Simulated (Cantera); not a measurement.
Charge: 1 mol TiN, 0.012 mol N2, equilibrated at 2.30 bar.

Method: chemical equilibrium by Gibbs-energy minimisation in Cantera with the NASA 1993 tables (ideal gas, pure condensed phases). Candidate condensed phases: Ti, TiN; 10 gas species. Ions and electrons are included (thermal ionisation). Kinetics and transport are ignored. All values below are at 4477 °C.

Base state: Ti 0.649, N2 0.332, N 0.00679, Ti+ 0.00580, e- 0.00579 (mole fractions); condensed: gas only.

Task: What changes in the equilibrium state with this change: pressure from 2.30 bar to 0.100 bar?

Result: 
```tsv
species	before	after
Ti	0.649	0.606
N2	0.332	0.309
N	0.00679	0.0314
e-	0.00579	0.0269
Ti+	0.00580	0.0269
```
